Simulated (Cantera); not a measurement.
Cantera with NASA thermochemical tables; ideal gases at 1 bar, condensed phases pure. Values are per mole of reaction as written; species without (g) are pure solids or liquids, kept so even where they would boil at 1 bar.

### Question
Between 1323 and 1773 K, where is each reaction favourable under standard conditions?
- 6 Si₂N₂O ⇌ 3 Si₃N₄ + 2 O₃(g) + 3 Si

### Answer
- 6 Si₂N₂O ⇌ 3 Si₃N₄ + 2 O₃(g) + 3 Si: ΔG° is 2990 kJ at 1323 K and 2749 kJ at 1773 K; it stays positive (K < 1). ΔH° is 3820 kJ and ΔS° 604 J/K at 1773 K.
